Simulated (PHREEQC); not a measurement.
0.041 g of hydrous ferric oxide (600 m²/g; 0.2 weak and 0.005 strong sites per Fe, Dzombak-Morel constants, diffuse double layer) in 1 kg of water with 0.3 mol/kgw of an inert sodium salt and 0.028 mmol/kgw CaCl2, 0.014 mmol/kgw CuSO4 and 0.0038 mmol/kgw MnCl2, at 25 °C; the pH is set by adding NaOH or the inert anion's acid. The system is closed to oxygen. The system is closed to CO2. Nothing may precipitate in this run.

Base run: PHREEQC, ion-association model, wateq4f.dat. Each further column changes one thing. The table gives Cu sorbed (%).

```csv
pH,base,no electrostatic term (-no_edl),background salt from 0.3 to 0.03 mol/kgw,oxide from 0.041 to 0.21 g/kgw,9.8e-05 mol/kgw Na2HAsO4 added
4,0.3,0.3,0.5,1.5,0.3
5,12.0,14.2,14.3,44.7,10.5
5.5,34.1,43.7,37.7,81.9,23.4
6,71.8,84.9,74.0,96.7,59.7
7,98.4,99.6,97.9,99.9,98.9
8,98.5,99.3,98.0,99.9,99.6
8.5,97.5,97.5,97.2,99.8,99.5
9,95.8,89.0,96.0,99.7,99.1
10,78.0,14.5,79.2,99.0,92.8
```

In at least one series the solution becomes supersaturated in solids that the run did not let form, among them Tenorite. The database's constant for dissolved Cu(OH)2 is higher than later reviews accept. The database has no arsenate complexes of Cu, Ca, Mn.
